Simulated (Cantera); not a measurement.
Feed: 1 mol Si, 0.32 mol CO₂, 91 mol N₂, 0.0051 mol O₂.

These are equilibrium values from Cantera (NASA tables, ideal gas, pure condensed phases), not measurements of a reactor. Candidate condensed phases: C, Si, SiC, SiO₂, Si₂N₂O, Si₃N₄; 34 gas species. N₂ is the only nitrogen source here; it is nearly inert below about 1500 K, so the nitride shown seldom forms there in practice. Mutual solubility and eutectic melting of coexisting phases are not modelled. The tables hold silica as quartz up to 1696 K and as liquid above; real silica turns to tridymite and cristobalite and melts near 1996 K. Kinetics and transport are ignored.

Stable condensed phases, one row left out:

```
T in °C \ P in Pa
            0.10     1.5      22     320    4600   68000 1000000
   1627        A       A       A       B       C       D       D
   1552        A       A       A       E       C       D       F
   1402        A       B       B       C       G       F       H
   1327        A       B       E       G       G       H       H
   1252        B       B       I       G       G       H       H
   1177        B       E       G       G       H       H       H
   1102        E       G       G       J       H       H       H
   1027        G       G       G       H       H       H       H
    952        G       G       H       H       H       H       H
    877        G       H       H       H       H       H       K
    802        H       H       H       H       H       H       K
    727        H       H       H       H       H       K       K
    652        H       H       H       H       K       K       K
```

A: gas only; B: SiC; C: SiC + Si₃N₄; D: Si₂N₂O + Si₃N₄; E: Si + SiC; F: C + Si₂N₂O + Si₃N₄; G: SiC + Si₂N₂O; H: C + Si₂N₂O; I: SiC + Si₂N₂O + Si₃N₄; J: C + SiC + Si₂N₂O; K: C + SiO₂ + Si₂N₂O.

Task: Give the row for 1477 °C.

Result: 0.10: gas only; 1.5: gas only; 22: SiC; 320: Si + SiC; 4600: SiC + Si₂N₂O + Si₃N₄; 68000: SiC + Si₂N₂O + Si₃N₄; 1000000: C + Si₂N₂O.
